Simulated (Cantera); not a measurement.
Charge: 1 mol n-butane, 1.9 mol O2, 0.19 mol N2, 59 mol H2, at 2925 K and 4.90 bar.

Cantera equilibrium calculation (NASA polynomials, part measured and part estimated; ideal gas, pure solids and liquids). Candidate condensed phases: C, C6H6, C7H8, C8H18, H2O; 136 gas species. Rates play no part.

Base state: H2 0.888, CO 0.0544, H 0.0531, N2 0.00212, HCN 0.00101, C2H2 (acetylene) 0.000784, HNC 0.000180, CH4 4.36e-5 (mole fractions); condensed: gas only.

**Question.** What changes in the equilibrium state with this change: n-butane replaced by C2H2?

**Answer.** 
```tsv
species	before	after
H2	0.888	0.885
H	0.0531	0.0530
CO	0.0544	0.0312
H2O	1.78e-5	0.0275
C2H2 (acetylene)	0.000784	<1e-9
CH4	4.36e-5	1.59e-8
```
